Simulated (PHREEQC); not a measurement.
PHREEQC input (ion-association model, wateq4f.dat):

```
SOLUTION_SPECIES
  PO4-3 + 3H+ = H3PO4  # constants of phreeqc.dat
    -log_k 21.721
    -delta_h -10.1 kJ
SOLUTION 1
  temp 25
  units mol/kgw
  pH 7 charge
  P 0.067
  C(4) 0.00012
  Na 0.00089
  Cl 0.00065
END
```

Output (species under 1e-08 mol/kgw left out):

```
Initial solution 1.

-----------------------------Solution composition------------------------------

	Elements           Molality       Moles

	C(4)              1.200e-04   1.200e-04
	Cl                6.500e-04   6.500e-04
	Na                8.900e-04   8.900e-04
	P                 6.700e-02   6.700e-02

----------------------------Description of solution----------------------------

                                       pH  =   1.748      Charge balance
                                       pe  =   4.000
                        Activity of water  =   0.998
                 Ionic strength (mol/kgw)  =   2.103e-02
                       Mass of water (kg)  =   1.000e+00
                 Total alkalinity (eq/kg)  =  -6.676e-02
                       Total CO2 (mol/kg)  =   1.200e-04
                       Temperature (°C)  =  25.00
                  Electrical balance (eq)  =  -6.730e-13
 Percent error, 100*(Cat-|An|)/(Cat+|An|)  =  -0.00
                               Iterations  =  12
                                  Total H  = 1.112132e+02
                                  Total O  = 5.577446e+01

----------------------------Distribution of species----------------------------

                                               Log       Log       Log    mole V
   Species          Molality    Activity  Molality  Activity     Gamma  cm³/mol

   H+              2.014e-02   1.788e-02    -1.696    -1.748    -0.052      0.00
   H2O             5.551e+01   9.985e-01     1.744    -0.001     0.000     18.07
C(4)          1.200e-04
   CO2             1.200e-04   1.206e-04    -3.921    -3.919     0.002     (0)
Cl            6.500e-04
   Cl-             6.500e-04   5.621e-04    -3.187    -3.250    -0.063     (0)
Na            8.900e-04
   Na+             8.900e-04   7.742e-04    -3.051    -3.111    -0.061     (0)
P             6.700e-02
   H3PO4           4.662e-02   4.685e-02    -1.331    -1.329     0.002     (0)
   H2PO4-          2.038e-02   1.780e-02    -1.691    -1.750    -0.059     (0)
   HPO4-2          1.072e-07   6.181e-08    -6.970    -7.209    -0.239     (0)

------------------------------Saturation indices-------------------------------

  Phase               SI** log IAP   log K(298 K,   1 atm)

  CO2(g)           -2.45     -3.92   -1.47  CO2
  H2(g)           -11.50    -14.65   -3.15  H2
  H2O(g)           -1.51     -0.00    1.51  H2O
  Halite           -7.94     -6.36    1.58  NaCl
  Nahcolite       -11.09    -11.63   -0.55  NaHCO3
  Natron          -22.02    -23.33   -1.31  Na2CO3:10H2O
  O2(g)           -60.20    -63.09   -2.89  O2
  Thermonatrite   -23.45    -23.33    0.12  Na2CO3:H2O
  Trona           -34.17    -34.96   -0.80  NaHCO3:Na2CO3:2H2O

**For a gas, SI = log10(fugacity). Fugacity = pressure * phi / 1 atm.
  For ideal gases, phi = 1.
```

Precipitation was switched off in this run. H3PO4, which wateq4f.dat lacks, is added to it with the constant of phreeqc.dat. Rows of some solids may be left out of the saturation table. The pe isn't typed and stays at its default of 4, so the indices of metals, sulfur and redox gases mean little.
